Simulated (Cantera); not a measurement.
A perfectly stirred reactor is fed with 2.92 % C2H6, 20.4 % O2, 76.7 % N2, at 4050 Torr; it is adiabatic with a 773 K inlet, and is followed from long to short residence time, starting on the burning branch (τ in s: 0.037, 0.013, 0.0047, 0.0017, 0.00059, 0.00021, 7.5e-05, 2.7e-05, 9.5e-06).

Cantera simulation using GRI-Mech 3.0 (53 species, 325 reactions); the numbers are that mechanism's predictions, not measurements.

x: mole fraction; the columns are a selection and need not sum to one.

```tsv
τ (s)	T (K)	x C2H6	x O2	x CH4	x CH2	x CH2O	x NO
0.037	1890	7.76e-7	0.100	2.23e-7	8.01e-9	3.58e-7	4.09e-5
0.013	1887	1.79e-6	0.100	3.45e-7	2.03e-8	7.53e-7	2.77e-5
0.0047	1882	3.79e-6	0.101	4.99e-7	4.94e-8	1.53e-6	2.20e-5
0.0017	1872	7.82e-6	0.101	7.89e-7	1.21e-7	3.24e-6	1.79e-5
0.00059	1853	1.67e-5	0.101	1.56e-6	3.11e-7	7.68e-6	1.30e-5
0.00021	1819	3.69e-5	0.103	4.02e-6	7.83e-7	1.94e-5	8.15e-6
7.5e-5	1751	(withheld)	0.107	(withheld)	(withheld)	(withheld)	(withheld)
2.7e-5	773	0.0292	0.204	<1e-12	<1e-12	<1e-12	<1e-12
9.5e-6	773	0.0292	0.204	<1e-12	<1e-12	<1e-12	<1e-12
```

Question: Some entries are withheld; supply them.

Answer: 
- 7.5e-5, x C2H6: 9.99e-5
- 7.5e-5, x CH4: 1.65e-5
- 7.5e-5, x CH2: 1.96e-6
- 7.5e-5, x CH2O: 5.64e-5
- 7.5e-5, x NO: 3.84e-6
